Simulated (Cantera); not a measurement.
A perfectly stirred reactor is fed with 4.42 % C2H6, 20.1 % O2, 75.5 % N2, equivalence ratio 0.77, at 3.30 bar; it is adiabatic with a 550 K inlet, and is followed from long to short residence time, starting on the burning branch (τ in s: 0.037, 0.015, 0.0061, 0.0025, 0.00099, 0.0004, 0.00016, 6.5e-05, 2.6e-05, 1.1e-05, 4.2e-06).

Cantera simulation using GRI-Mech 3.0 (53 species, 325 reactions); the numbers are that mechanism's predictions, not measurements.

One state of this run: T (K) = 2060; x C2H6 = 1.53e-5; x O2 = 0.0492; x C2H = 8.23e-8; x C2H4 = 2.42e-5; x CH2O = 1.16e-5. x: mole fraction; the columns are a selection and need not sum to one.

### Question
Which value of τ (s) does it belong to?
(A) 1.1e-5
(B) 0.00040
(C) 2.6e-5
(D) 0.00016

### Answer
B, 0.00040
